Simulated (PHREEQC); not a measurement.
A made-up water analysis in mg/kgw, 25 °C, pH 3.89, pe 12.4: Na 1760; K 26.2; Ca 205; Mg 4.76; Cl 473; S(6) as SO4 3560; O(0) (dissolved oxygen) 0.739; Al 0.56; Fe(3) 3.03.

Valence states are taken as typed.

Model: ion-association model, phreeqc.dat, run in PHREEQC.

### Question
Give the saturation index SI = log(IAP/K) of Goethite (FeOOH), Al(OH)3(a) (Al(OH)3), Gypsum (CaSO4:2H2O), Gibbsite (Al(OH)3), before anything precipitates. Which could form?

### Answer
Goethite +5.70; Al(OH)3(a) -5.64; Gypsum -0.33; Gibbsite -2.95. Supersaturated: Goethite. (pH 3.89.)
